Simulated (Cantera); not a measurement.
Predominance diagram of Al at 477 °C against the partial pressures of O2 and N2 (log10, bar). Cantera with NASA thermochemical tables; ideal gases at 1 bar, condensed phases pure. Candidates: Al(s), AlN(s), Al2O3(s). Only these pure phases compete in this equilibrium. 

Which phase is stable at these pairs, and which metal-bearing vapour leads over it? (-6.3, -9.4); (-48, -11.3); (-20.9, -11.3); (-18.8, -1.9); (-27.1, -15.1); (-23, -13.2); (-27.1, -11.3)


| log p(O2) | log p(N2) | phase | chief vapour | log p (bar) |
|---|---|---|---|---|
| -6.3 | -9.4 | Al2O3(s) | AlO2 | -44.8 |
| -48 | -11.3 | Al2O3(s) | Al | -30.1 |
| -20.9 | -11.3 | Al2O3(s) | AlO | -45.2 |
| -18.8 | -1.9 | Al2O3(s) | AlO | -45.7 |
| -27.1 | -15.1 | Al2O3(s) | AlO | -43.6 |
| -23 | -13.2 | Al2O3(s) | AlO | -44.6 |
| -27.1 | -11.3 | Al2O3(s) | AlO | -43.6 |
